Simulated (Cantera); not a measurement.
# Gas-phase reforming

A perfectly stirred reactor is fed with 33.3 % CH₄, 66.7 % H₂O, at 5.00 bar; it is held at 1700 K, and followed from long to short residence time.

Cantera simulation using GRI-Mech 3.0 (53 species, 325 reactions); the numbers are that mechanism's predictions, not measurements.

| τ (s) | x CH₄ | x H₂O | x CO₂ | x H₂O₂ | x CH₂O |
|---|---|---|---|---|---|
| 0.99 | 0.0383 | 0.278 | 0.0200 | 1.72e-12 | 7.20e-7 |
| 0.49 | 0.0470 | 0.314 | 0.0200 | 2.32e-12 | 1.01e-6 |
| 0.25 | 0.0559 | 0.355 | 0.0191 | 3.15e-12 | 1.46e-6 |
| 0.12 | 0.0674 | 0.403 | 0.0166 | 4.39e-12 | 2.25e-6 |
| 0.062 | 0.0809 | 0.447 | 0.0132 | 5.80e-12 | 3.39e-6 |
| 0.031 | 0.0999 | 0.490 | 0.00900 | 7.50e-12 | 5.19e-6 |
| 0.016 | 0.124 | 0.527 | 0.00527 | 9.25e-12 | 7.68e-6 |
| 0.0078 | 0.156 | 0.561 | 0.00238 | 1.13e-11 | 1.14e-5 |
| 0.0039 | 0.191 | 0.589 | 0.000904 | 1.35e-11 | 1.63e-5 |
x: mole fraction; the columns are a selection and need not sum to one.
